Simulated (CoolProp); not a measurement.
A simple Rankine cycle with acetone: condensing at 307.15 K, boiler at 0.86 MPa, turbine inlet 414.2 K, turbine efficiency 0.75, pump efficiency 0.7, no recuperator. Each further row changes one setting.

Model: reference Helmholtz-energy equation of state, Lemmon 2006, in CoolProp. It is a short technical equation, of lower accuracy than the large ones.

```
case                             thermal efficiency (%)  net work (kJ/kg)  heat in (kJ/kg)  turbine exit temperature (K)  volume ratio over the turbine
-------------------------------  ----------------------  ----------------  ---------------  ----------------------------  -----------------------------
as stated                                          15.6               101              645                         320.6                           17.7
turbine inlet 434.2 K                              15.9               109              686                         343.3                           17.4
condensing temperature 299.15 K                    16.7               111              662                         312.2                           24.1
boiler pressure 0.602 MPa                          14.2              93.8              660                         335.9                           12.1
turbine efficiency 0.65                            13.5              86.9              645                         330.0                           18.3
```
